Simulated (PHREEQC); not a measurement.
A solution holds 0.037 mol/kgw H2S, 6.3e-05 mol/kgw NaHCO3 and 0.0081 mol/kgw NaAsO2, at 20 °C. Closed to the air; pH follows from the charge balance.

Model: ion-association model, wateq4f.dat, run in PHREEQC.

Each row changes one thing in this solution. Precipitation was switched off in this run.

```
case                                            pH  ionic strength (mol/kgw)  H2S (mol/kgw)  HS- (mol/kgw)
-------------------------------------------  -----  ------------------------  -------------  -------------
as made                                       6.36                   0.00816         0.0167        0.00410
diluted 10-fold with water                    6.08                  0.000817        0.00185       0.000227
H2S from 0.037 to 0.0074 mol/kgw             10.14                   0.00819        2.20e-7       0.000327
temperature from 20 to 60 °C                  6.03                   0.00816         0.0162        0.00460
NaHCO3 replaced by NaI at the same molality   6.35                   0.00816         0.0167        0.00407
temperature from 20 to 85 °C                  5.95                   0.00816         0.0161        0.00470
NaAsO2 left out                               4.43                  0.000100         0.0369        9.94e-5
```

Some of these states are supersaturated (in As2S3(am), Orpiment (slow to form), for instance). At this temperature some constants are extrapolated from 25 °C, and those without enthalpy data are left unchanged. The polysulfide entries of wateq4f.dat were taken out for this run.
